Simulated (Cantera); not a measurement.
Cantera run, input and output.

```python
import numpy as np
import cantera as ct

gas = ct.Solution("gri30.yaml")
gas.TPX = 1223, 240000, {'C2H4': 1, 'O2': 4.29, 'N2': 11.1}
reactor = ct.IdealGasReactor(gas, energy="on", clone=False)
net = ct.ReactorNet([reactor])
net.rtol, net.atol = 1e-08, 1e-16
show = ['C2H4', 'O2', 'CO2', 'CH4', 'CH2O', 'CH2']
times = np.geomspace(6e-06, 2, 11)

steps = ct.SolutionArray(gas, extra=["t"])
rows = []
print(f"{'t/s':>10s}{'T/K':>9s}{'P/Pa':>11s}" + "".join(f"{s:>11s}" for s in show))
for t in times:
    while net.time < t:
        t_next = net.step()
        steps.append(gas.state, t=t_next)
    rows.append([np.interp(t, steps.t, y) for y in (steps.T, steps.P, *steps(*show).X.T)])
    print(f"{t:10.3e}{rows[-1][0]:9.1f}{rows[-1][1]:11.4g}" + "".join(f"{x:11.3e}" for x in rows[-1][2:]))
rate = np.gradient(steps.T, steps.t)
print("integrator steps:", len(steps.t))
if steps.T.max() > steps.T[0] + 200:
    print(f"time of steepest temperature rise: {steps.t[rate.argmax()]:.4e} s")
gas.TPX = 1223, 240000, {'C2H4': 1, 'O2': 4.29, 'N2': 11.1}
gas.equilibrate("UV")
print(f"equilibrium (UV): T = {gas.T:.1f} K  " + "  ".join(f"{s} {gas[s].X[0]:.3e}" for s in show))
```

Result:

```
       t/s      T/K       P/Pa       C2H4         O2        CO2        CH4       CH2O        CH2
 6.000e-06   1223.0    2.4e+05  6.101e-02  2.617e-01  1.927e-17  3.268e-13  9.184e-12  4.216e-19
 2.140e-05   1223.0    2.4e+05  6.101e-02  2.617e-01  7.568e-16  1.112e-11  9.678e-11  4.749e-18
 7.634e-05   1223.0    2.4e+05  6.101e-02  2.617e-01  6.076e-14  7.304e-10  3.262e-09  1.644e-16
 2.723e-04   3014.4  6.163e+05  3.906e-23  8.346e-02  7.843e-02  1.785e-15  6.051e-10  4.544e-14
 9.712e-04   2990.2  6.101e+05  3.691e-23  7.406e-02  7.936e-02  1.784e-15  5.859e-10  3.855e-14
 3.464e-03   2990.2    6.1e+05  3.691e-23  7.404e-02  7.936e-02  1.784e-15  5.859e-10  3.854e-14
 1.236e-02   2990.2    6.1e+05  3.691e-23  7.404e-02  7.936e-02  1.784e-15  5.859e-10  3.854e-14
 4.407e-02   2990.2    6.1e+05  3.691e-23  7.404e-02  7.936e-02  1.784e-15  5.859e-10  3.854e-14
 1.572e-01   2990.2    6.1e+05  3.691e-23  7.404e-02  7.936e-02  1.784e-15  5.859e-10  3.854e-14
 5.607e-01   2990.2    6.1e+05  3.691e-23  7.404e-02  7.936e-02  1.784e-15  5.859e-10  3.854e-14
 2.000e+00   2990.2    6.1e+05  3.691e-23  7.404e-02  7.936e-02  1.784e-15  5.859e-10  3.854e-14
integrator steps: 1827
time of steepest temperature rise: 2.4471e-04 s
equilibrium (UV): T = 2990.2 K  C2H4 4.326e-23  O2 7.404e-02  CO2 7.936e-02  CH4 2.480e-15  CH2O 5.859e-10  CH2 4.467e-14
```

Detailed kinetics in Cantera: GRI-Mech 3.0 (53 species, 325 reactions). GRI-Mech 3.0 was tuned for natural gas; its chemistry of ethylene as a main component is partial and can be far from experiment. Above 3000 K some thermodynamic fits are extrapolated.
